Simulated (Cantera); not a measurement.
# Adiabatic ignition

An adiabatic, constant-pressure homogeneous reactor starts with C2H4 : O2 : N2 = 1 : 9.09 : 78.2 (molar parts), at 1048 K and 690000 Pa.

Detailed kinetics in Cantera: GRI-Mech 3.0 (53 species, 325 reactions). GRI-Mech 3.0 was tuned for natural gas; its chemistry of ethylene as a main component is partial and can be far from experiment.

| t (s) | T (K) | x C2H4 | x O2 | x CH2CO | x C2H6 | x H2 | x CH4 | x CH3 |
|---|---|---|---|---|---|---|---|---|
| 2.00e-6 | 1048 | 0.0113 | 0.103 | <1e-12 | <1e-12 | 2.48e-12 | <1e-12 | <1e-12 |
| 6.32e-6 | 1048 | 0.0113 | 0.103 | <1e-12 | <1e-12 | 7.83e-12 | <1e-12 | <1e-12 |
| 2.00e-5 | 1048 | 0.0113 | 0.103 | <1e-12 | <1e-12 | 2.48e-11 | <1e-12 | <1e-12 |
| 6.32e-5 | 1048 | 0.0113 | 0.103 | <1e-12 | <1e-12 | 7.83e-11 | <1e-12 | <1e-12 |
| 0.000200 | 1048 | 0.0113 | 0.103 | <1e-12 | <1e-12 | 2.48e-10 | <1e-12 | <1e-12 |
| 0.000632 | 1048 | 0.0113 | 0.103 | <1e-12 | <1e-12 | 7.83e-10 | <1e-12 | <1e-12 |
| 0.00200 | 1048 | 0.0113 | 0.103 | <1e-12 | <1e-12 | 2.48e-9 | <1e-12 | <1e-12 |
| 0.00632 | 1048 | 0.0113 | 0.103 | 3.76e-12 | <1e-12 | 7.83e-9 | 2.33e-12 | <1e-12 |
| 0.0200 | 1048 | 0.0113 | 0.103 | 3.28e-11 | <1e-12 | 2.48e-8 | 2.16e-11 | 1.02e-12 |
| 0.0632 | 1048 | 0.0113 | 0.103 | 5.55e-9 | <1e-12 | 7.88e-8 | 3.63e-9 | 1.90e-10 |
| 0.200 | 1478 | <1e-12 | 0.0690 | <1e-12 | <1e-12 | 4.66e-8 | <1e-12 | <1e-12 |
| 0.632 | 1478 | <1e-12 | 0.0690 | <1e-12 | <1e-12 | 4.66e-8 | <1e-12 | <1e-12 |
| 2.00 | 1478 | <1e-12 | 0.0690 | <1e-12 | <1e-12 | 4.66e-8 | <1e-12 | <1e-12 |
x: mole fraction; the columns are a selection and need not sum to one.

| Item | Result |
|---|---|
| time of steepest temperature rise | 80.5 ms |
| temperature at 2.00 s | 1478 K |
| equilibrium temperature | 1477 K |
| x(C2H4) at 2.00 s | <1e-12 (gas-phase equilibrium <1e-12) |
| x(O2) at 2.00 s | 0.0690 (gas-phase equilibrium 0.0686) |
| x(CH2CO) at 2.00 s | <1e-12 (gas-phase equilibrium <1e-12) |
